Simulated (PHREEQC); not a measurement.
Acid mine or pickling water

Model water analysis in mg/kgw, 85 °C, pH 3.18, pe 9.7: Na 1280; K 725; Ca 862; Mg 85.7; Cl 990; S(6) as SO4 4610; Cu(2) 42.4; Zn 11.5; Br 135; Pb 69; Ba 2.15.

Valence states are taken as typed.

The numbers come from PHREEQC with the ion-association model, wateq4f.dat.

Precipitation was switched off in this run.

Problem. Predict the ionic strength.

Solution. ionic strength 0.136 mol/kgw.

Problem. In which forms is Zn present?

Solution. Zn+2 45 %, ZnSO4 39 %, ZnCl+ 9.8 %, Zn(SO4)2-2 6.1 % of the Zn.

Saturation is exceeded, for instance for Barite, Anglesite; the values hold only as long as no solid forms. Complexes and solids missing from the database can't appear. Away from 25 °C the constants follow the database's enthalpies or fits; those with neither stay at their 25 °C values.
